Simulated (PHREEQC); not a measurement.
Part of a PHREEQC output (ion-association model, phreeqc.dat) (species under 1e-09 mol/kgw left out):

```
Initial solution 1.

-----------------------------Solution composition------------------------------

	Elements           Molality       Moles

	F                 1.022e-02   1.022e-02
	N(-3)             8.200e-04   8.200e-04
	Si                3.200e-06   3.200e-06

----------------------------Description of solution----------------------------

                                       pH  =   2.723      Charge balance
                                       pe  =   4.000
    Specific Conductance (µS/cm,  25°C)  = 873
                        Density (g/cm³)  =   0.99716
                               Volume (L)  =   1.00307
                        Activity of water  =   1.000
                 Ionic strength (mol/kgw)  =   2.821e-03
                       Mass of water (kg)  =   1.000e+00
                 Total alkalinity (eq/kg)  =  -9.400e-03
                       Temperature (°C)  =  25.00
                  Electrical balance (eq)  =  -1.346e-18
 Percent error, 100*(Cat-|An|)/(Cat+|An|)  =  -0.00
                               Iterations  =  20
                                  Total H  = 1.110251e+02
                                  Total O  = 5.550622e+01

----------------------------Distribution of species----------------------------

                                               Log       Log       Log    mole V
   Species          Molality    Activity  Molality  Activity     Gamma  cm³/mol

   H+              1.997e-03   1.893e-03    -2.700    -2.723    -0.023      0.00
   H2O             5.551e+01   9.998e-01     1.744    -0.000     0.000     18.07
F             1.022e-02
   HF              7.313e-03   7.318e-03    -2.136    -2.136     0.000     12.50
   F-              2.734e-03   2.578e-03    -2.563    -2.589    -0.026     -1.30
   HF2-            7.673e-05   7.239e-05    -4.115    -4.140    -0.025     22.08
   SiF6-2          3.200e-06   2.544e-06    -5.495    -5.595    -0.100     42.65
N(-3)         8.200e-04
   NH4+            8.200e-04   7.724e-04    -3.086    -3.112    -0.026     17.98
Si            3.200e-06
   SiF6-2          3.200e-06   2.544e-06    -5.495    -5.595    -0.100     42.65

------------------------------Saturation indices-------------------------------

  Phase               SI** log IAP   log K(298 K,   1 atm)

  Chalcedony       -5.80     -9.35   -3.55  SiO2
  H2(g)           -13.49    -16.60   -3.10  H2
  H2O(g)           -1.50     -0.00    1.50  H2O
  NH3(g)          -11.43     -9.63    1.80  NH3
  O2(g)           -56.30    -59.19   -2.89  O2
  Quartz           -5.37     -9.35   -3.98  SiO2
  SiO2(a)          -6.64     -9.35   -2.71  SiO2

**For a gas, SI = log10(fugacity). Fugacity = pressure * phi / 1 atm.
  For ideal gases, phi = 1.
```

### Question
What share of the F does its main species hold, and what mean charge does dissolved F carry?

### Answer
HF holds 72 % of the F; over all its species the charge per F is -0.28.

This is a speciation only: nothing precipitates in the calculation. SiF6-2 is the database's only silicon fluoride. Rows of some solids may be left out of the saturation table. The pe isn't typed and stays at its default of 4, so the indices of metals, sulfur and redox gases mean little.
